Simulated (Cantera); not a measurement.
Predominance diagram of Cu at 877 °C against the partial pressures of O2 and H2O (log10, bar). Standard-state values (1 bar) from the NASA 1993 polynomials, evaluated with Cantera. Candidates: Cu(s), CuO(s), Cu(OH)2(s), Cu2O(s). Only these pure phases compete in this equilibrium. 

**Question.** Which phase is stable at these pairs, and which metal-bearing vapour leads over it? (0, -12.4); (-20.2, -17); (-13.5, -9.3); (-27, -17); (-15.8, -4.6); (-6.8, -7.7); (-29.2, -6.2)

**Answer.** 
```json
[
 {"log p(O2)": "0", "log p(H2O)": "-12.4", "phase": "CuO(s)", "chief vapour": "Cu", "log p (bar)": "-11.0"},
 {"log p(O2)": "-20.2", "log p(H2O)": "-17", "phase": "Cu(s)", "chief vapour": "Cu", "log p (bar)": "-8.5"},
 {"log p(O2)": "-13.5", "log p(H2O)": "-9.3", "phase": "Cu(s)", "chief vapour": "Cu", "log p (bar)": "-8.5"},
 {"log p(O2)": "-27", "log p(H2O)": "-17", "phase": "Cu(s)", "chief vapour": "Cu", "log p (bar)": "-8.5"},
 {"log p(O2)": "-15.8", "log p(H2O)": "-4.6", "phase": "Cu(s)", "chief vapour": "Cu", "log p (bar)": "-8.5"},
 {"log p(O2)": "-6.8", "log p(H2O)": "-7.7", "phase": "Cu2O(s)", "chief vapour": "Cu", "log p (bar)": "-8.8"},
 {"log p(O2)": "-29.2", "log p(H2O)": "-6.2", "phase": "Cu(s)", "chief vapour": "Cu", "log p (bar)": "-8.5"}
]
```
